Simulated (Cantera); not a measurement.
Standard-state values (1 bar) from the NASA 1993 polynomials, evaluated with Cantera. Values are per mole of reaction as written; species without (g) are pure solids or liquids, kept so even where they would boil at 1 bar.

Cl₂(g) + PbF₂ ⇌ 2 F(g) + PbCl₂

| T (K) | ΔH° (kJ) | ΔS° (J/K) | ΔG° (kJ) | log10 K | condensed phases |
|---|---|---|---|---|---|
| 300 | ? | ? | ? | ? | PbF₂(s), PbCl₂(s) |
| 1173 | 488.3 | 138.8 | 325.4 | -14.49 | PbF₂(l), PbCl₂(l) |
| 1223 | 488.6 | 139.1 | 318.5 | -13.60 | PbF₂(l), PbCl₂(l) |
| 1273 | ? | ? | ? | ? | PbF₂(l), PbCl₂(l) |
| 1323 | 489.3 | 139.7 | 304.5 | -12.02 | PbF₂(l), PbCl₂(l) |
| 1373 | ? | ? | ? | ? | PbF₂(l), PbCl₂(l) |
| 1423 | 490.0 | 140.2 | 290.5 | -10.66 | PbF₂(l), PbCl₂(l) |
| 1473 | 490.4 | 140.4 | 283.5 | -10.05 | PbF₂(l), PbCl₂(l) |
| 1523 | 490.7 | 140.6 | 276.5 | -9.48 | PbF₂(l), PbCl₂(l) |

Q: What belongs in the gaps?

A: 
- 300, ΔH° (kJ): 476.4
- 300, ΔS° (J/K): 117.5
- 300, ΔG° (kJ): 441.1
- 300, log10 K: -76.80
- 1273, ΔH° (kJ): 489.0
- 1273, ΔS° (J/K): 139.4
- 1273, ΔG° (kJ): 311.5
- 1273, log10 K: -12.78
- 1373, ΔH° (kJ): 489.7
- 1373, ΔS° (J/K): 139.9
- 1373, ΔG° (kJ): 297.5
- 1373, log10 K: -11.32
